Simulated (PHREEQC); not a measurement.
PHREEQC input (ion-association model, phreeqc.dat):

```
SOLUTION 1
  temp 71
  units mol/kgw
  pH 7 charge
  Cl 0.2239
  Fe(3) 0.0013
  S(6) 0.0013
  Na 0.22
END
```

Output (species under 1e-10 mol/kgw left out):

```
Initial solution 1.

-----------------------------Solution composition------------------------------

	Elements           Molality       Moles

	Cl                2.239e-01   2.239e-01
	Fe(3)             1.300e-03   1.300e-03
	Na                2.200e-01   2.200e-01
	S(6)              1.300e-03   1.300e-03

----------------------------Description of solution----------------------------

                                       pH  =   2.591      Charge balance
                                       pe  =   4.000
    Specific Conductance (µS/cm,  71°C)  = 49885
                        Density (g/cm³)  =   0.98602
                               Volume (L)  =   1.02758
                        Activity of water  =   0.992
                 Ionic strength (mol/kgw)  =   2.276e-01
                       Mass of water (kg)  =   1.000e+00
                 Total alkalinity (eq/kg)  =  -5.200e-03
                       Temperature (°C)  =  71.00
                  Electrical balance (eq)  =   1.139e-15
 Percent error, 100*(Cat-|An|)/(Cat+|An|)  =   0.00
                               Iterations  =  11
                                  Total H  = 1.110169e+02
                                  Total O  = 5.551233e+01

----------------------------Distribution of species----------------------------

                                               Log       Log       Log    mole V
   Species          Molality    Activity  Molality  Activity     Gamma  cm³/mol

   H+              3.301e-03   2.567e-03    -2.481    -2.591    -0.109      0.00
   H2O             5.551e+01   9.924e-01     1.744    -0.003     0.000     18.44
Cl            2.239e-01
   Cl-             2.235e-01   1.529e-01    -0.651    -0.816    -0.165     18.34
   FeCl+2          3.836e-04   9.811e-05    -3.416    -4.008    -0.592     (0)
   FeCl2+          2.664e-05   1.895e-05    -4.574    -4.722    -0.148     (0)
   FeCl3           2.750e-07   2.897e-07    -6.561    -6.538     0.023     (0)
Fe(3)         1.300e-03
   FeOH+2          6.121e-04   1.566e-04    -3.213    -3.805    -0.592     (0)
   FeCl+2          3.836e-04   9.811e-05    -3.416    -4.008    -0.592     (0)
   Fe(OH)2+        1.263e-04   9.086e-05    -3.899    -4.042    -0.143     (0)
   Fe+3            5.767e-05   6.006e-06    -4.239    -5.221    -0.982     (0)
   FeSO4+          4.312e-05   3.067e-05    -4.365    -4.513    -0.148     (0)
   FeCl2+          2.664e-05   1.895e-05    -4.574    -4.722    -0.148     (0)
   Fe2(OH)2+4      2.420e-05   1.271e-07    -4.616    -6.896    -2.280     (0)
   FeHSO4+2        1.030e-06   2.774e-07    -5.987    -6.557    -0.570     (0)
   FeCl3           2.750e-07   2.897e-07    -6.561    -6.538     0.023     (0)
   Fe3(OH)4+5      2.225e-07   6.105e-11    -6.653   -10.214    -3.562     (0)
   Fe(SO4)2-       2.098e-07   1.511e-07    -6.678    -6.821    -0.142     (0)
   Fe(OH)3         2.439e-08   2.570e-08    -7.613    -7.590     0.023     (0)
Na            2.200e-01
   Na+             2.197e-01   1.582e-01    -0.658    -0.801    -0.143      0.46
   NaSO4-          2.735e-04   1.968e-04    -3.563    -3.706    -0.143     15.00
S(6)          1.300e-03
   SO4-2           7.696e-04   1.928e-04    -3.114    -3.715    -0.601     18.18
   NaSO4-          2.735e-04   1.968e-04    -3.563    -3.706    -0.143     15.00
   HSO4-           2.123e-04   1.529e-04    -3.673    -3.815    -0.142     41.98
   FeSO4+          4.312e-05   3.067e-05    -4.365    -4.513    -0.148     (0)
   FeHSO4+2        1.030e-06   2.774e-07    -5.987    -6.557    -0.570     (0)
   Fe(SO4)2-       2.098e-07   1.511e-07    -6.678    -6.821    -0.142     (0)

------------------------------Saturation indices-------------------------------

  Phase               SI** log IAP   log K(344 K,   1 atm)

  Fe(OH)3(a)       -2.35      2.54    4.89  Fe(OH)3
  Goethite          4.96      2.54   -2.42  FeOOH
  H2(g)           -13.37    -16.50   -3.14  H2
  H2O(g)           -0.50     -0.00    0.50  H2O
  Halite           -3.22     -1.62    1.60  NaCl
  Hematite         12.12      5.09   -7.03  Fe2O3
  O2(g)           -43.43    -46.52   -3.09  O2

**For a gas, SI = log10(fugacity). Fugacity = pressure * phi / 1 atm.
  For ideal gases, phi = 1.
```

No solid was allowed to form. The solution is supersaturated, for example in Hematite (slow to form), Goethite (slow to form), so a real one may precipitate; this is no full list. At this temperature some constants are extrapolated from 25 °C, and those without enthalpy data are left unchanged. Rows of some solids may be left out of the saturation table. The pe isn't typed and stays at its default of 4, so the indices of metals, sulfur and redox gases mean little. Solids whose constants lack an enthalpy keep their 25 °C log K in the table.
